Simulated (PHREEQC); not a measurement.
PHREEQC input (ion-association model, phreeqc.dat):

```
SOLUTION 1
  temp 25
  units mol/kgw
  pH 7 charge
  F 0.19164
  N(-3) 0.0876
  Si 0.0078
  B 0.00021
  S(6) 0.0012
END
```

Output (species under 1e-10 mol/kgw left out):

```
Initial solution 1.

-----------------------------Solution composition------------------------------

	Elements           Molality       Moles

	B                 2.100e-04   2.100e-04
	F                 1.916e-01   1.916e-01
	N(-3)             8.760e-02   8.760e-02
	S(6)              1.200e-03   1.200e-03
	Si                7.800e-03   7.800e-03

----------------------------Description of solution----------------------------

                                       pH  =   3.028      Charge balance
                                       pe  =   4.000
    Specific Conductance (µS/cm,  25°C)  = 8472
                        Density (g/cm³)  =   0.99973
                               Volume (L)  =   1.00591
                        Activity of water  =   0.996
                 Ionic strength (mol/kgw)  =   9.703e-02
                       Mass of water (kg)  =   1.000e+00
                 Total alkalinity (eq/kg)  =  -1.064e-01
                       Temperature (°C)  =  25.00
                  Electrical balance (eq)  =  -1.396e-12
 Percent error, 100*(Cat-|An|)/(Cat+|An|)  =  -0.00
                               Iterations  =  12
                                  Total H  = 1.114374e+02
                                  Total O  = 5.551102e+01

----------------------------Distribution of species----------------------------

                                               Log       Log       Log    mole V
   Species          Molality    Activity  Molality  Activity     Gamma  cm³/mol

   H+              1.134e-03   9.375e-04    -2.945    -3.028    -0.083      0.00
   H2O             5.551e+01   9.961e-01     1.744    -0.002     0.000     18.07
B             2.100e-04
   BF4-            2.087e-04   1.634e-04    -3.680    -3.787    -0.106     (0)
   BF3OH-          1.243e-06   9.731e-07    -5.906    -6.012    -0.106     (0)
   BF2(OH)2-       2.750e-08   2.153e-08    -7.561    -7.667    -0.106     (0)
   H3BO3           2.733e-10   2.795e-10    -9.563    -9.554     0.010     39.23
F             1.916e-01
   HF              6.022e-02   6.158e-02    -1.220    -1.211     0.010     12.50
   F-              5.734e-02   4.380e-02    -1.242    -1.359    -0.117     -1.05
   HF2-            1.322e-02   1.035e-02    -1.879    -1.985    -0.106     22.32
   SiF6-2          7.800e-03   2.963e-03    -2.108    -2.528    -0.420     43.63
   BF4-            2.087e-04   1.634e-04    -3.680    -3.787    -0.106     (0)
   BF3OH-          1.243e-06   9.731e-07    -5.906    -6.012    -0.106     (0)
   BF2(OH)2-       2.750e-08   2.153e-08    -7.561    -7.667    -0.106     (0)
N(-3)         8.760e-02
   NH4+            8.727e-02   6.521e-02    -1.059    -1.186    -0.127     18.17
   NH4SO4-         3.348e-04   2.621e-04    -3.475    -3.581    -0.106     38.11
   NH3             3.877e-08   3.964e-08    -7.412    -7.402     0.010     24.42
S(6)          1.200e-03
   SO4-2           8.288e-04   3.120e-04    -3.082    -3.506    -0.424     15.57
   NH4SO4-         3.348e-04   2.621e-04    -3.475    -3.581    -0.106     38.11
   HSO4-           3.633e-05   2.844e-05    -4.440    -4.546    -0.106     40.53
Si            7.800e-03
   SiF6-2          7.800e-03   2.963e-03    -2.108    -2.528    -0.420     43.63

------------------------------Saturation indices-------------------------------

  Phase               SI** log IAP   log K(298 K,   1 atm)

  Chalcedony       -8.90    -12.45   -3.55  SiO2
  H2(g)           -14.11    -17.21   -3.10  H2
  H2O(g)           -1.50     -0.00    1.50  H2O
  NH3(g)           -9.20     -7.40    1.80  NH3
  O2(g)           -55.08    -57.97   -2.89  O2
  Quartz           -8.47    -12.45   -3.98  SiO2
  SiO2(a)          -9.74    -12.45   -2.71  SiO2

**For a gas, SI = log10(fugacity). Fugacity = pressure * phi / 1 atm.
  For ideal gases, phi = 1.
```

Precipitation was switched off in this run. Species that the database lacks are ignored. SiF6-2 is the database's only silicon fluoride. Real BF4- forms and hydrolyses slowly; the run takes it at equilibrium. Rows of some solids may be left out of the saturation table. The pe isn't typed and stays at its default of 4, so the indices of metals, sulfur and redox gases mean little. The printed conductance leaves out ions that have no diffusion coefficient in the database.
